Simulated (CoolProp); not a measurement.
A single-stage vapour-compression cycle with the fluid: evaporating at 301.15 K (dew point), condensing at 362.15 K (bubble point), superheat 10 K, subcooling 2 K, compressor efficiency 0.9, no pressure losses. The same conditions are run with several fluids, on thermodynamics alone (safety and materials aside).

Model: reference Helmholtz-energy equation of state of each fluid (methanol: de Reuck 1993; 1-butene: Lemmon 2005; R1234ze(E): Thol 2016; R245fa: Akasaka 2015; R245ca: Zhou 2016; R236FA: Pan 2012), in CoolProp.

Question: Rank methanol, 1-butene, R1234ze(E), R245fa, R245ca, R236FA by cooling COP, highest first.

Answer: methanol (3.70), R245ca (3.26), 1-butene (3.19), R245fa (3.17), R236FA (2.73), R1234ze(E) (2.61)

```
fluid       pressure ratio  discharge temperature (K)  refrigerating effect (kJ/kg)  volumetric capacity (kJ/m³)
----------  --------------  -------------------------  ----------------------------  ---------------------------
methanol              12.5                      483.1                          1030                          255
1-butene              4.43                      370.5                           225                         1730
R1234ze(E)            4.45                      371.7                          83.2                         2270
R245fa                5.93                      364.4                           115                         1050
R245ca                6.37                      362.1                           127                          768
R236FA                5.09                      362.7                          73.6                         1420
```

The compression ends wet for: R245ca.
